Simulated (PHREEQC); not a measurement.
Predominance of Fe at 25 °C: total Fe 1e-05 mol/kgw, in an inert sodium salt; pH is set by adding NaOH or an inert acid, and the ionic strength runs from 0.010 to 0.15 mol/kgw over the map. No CO2 enters from the air. The second axis is pe, inside the stability field of water, with full redox equilibrium. Only these solids could form: Hematite, Magnetite.  Each point names the form that holds most of the Fe.

The numbers come from PHREEQC with the ion-association model, wateq4f.dat.

**Question.** Which form predominates at each of these points? (1) pH 13, pe -11.5 (Eh -0.68 V); (2) pH 12, pe 6.5 (Eh 0.38 V); (3) pH 10, pe -8.5 (Eh -0.50 V); (4) pH 9, pe 0.5 (Eh 0.03 V); (5) pH 3, pe 0.5 (Eh 0.03 V); (6) pH 4, pe -2.5 (Eh -0.15 V).

**Answer.** (1) Magnetite (solid); (2) Hematite (solid); (3) Magnetite (solid); (4) Hematite (solid); (5) Fe+2; (6) Fe+2.

Phases and species missing from the database can't appear, and slow reactions may keep a real system off this map.  Solid Fe(OH)2 and iron metal are not in the database.
